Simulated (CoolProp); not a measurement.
A single-stage vapour-compression cycle with the fluid: evaporating at 283.15 K (dew point), condensing at 328.15 K (bubble point), superheat 10 K, subcooling 0 K, compressor efficiency 0.85, no pressure losses. The same conditions are run with several fluids, on thermodynamics alone (safety and materials aside).

Values from CoolProp's reference Helmholtz-energy equation of state of each fluid (ammonia: Gao 2020; R1336mzz(Z): McLinden 2020; CH2F2 (R32): Tillner-Roth 1997; 1-butene: Lemmon 2005; R143a: Lemmon and Jacobsen 2000; R1233zd(E): Akasaka 2022).

Q: Rank ammonia, R1336mzz(Z), CH2F2 (R32), 1-butene, R143a, R1233zd(E) by cooling COP, highest first.

A: R1233zd(E) (4.47), 1-butene (4.40), R1336mzz(Z) (4.35), ammonia (4.32), CH2F2 (R32) (3.77), R143a (3.48)

| fluid | pressure ratio | discharge temperature (K) | refrigerating effect (kJ/kg) | volumetric capacity (kJ/m³) |
|---|---|---|---|---|
| ammonia | 3.76 | 409.0 | 1030 | 4790 |
| R1336mzz(Z) | 5.33 | 331.5 | 128 | 347 |
| CH2F2 (R32) | 3.18 | 377.9 | 220 | 6210 |
| 1-butene | 3.68 | 342.3 | 286 | 1280 |
| R143a | 3.08 | 347.4 | 110 | 3810 |
| R1233zd(E) | 4.61 | 340.5 | 152 | 618 |
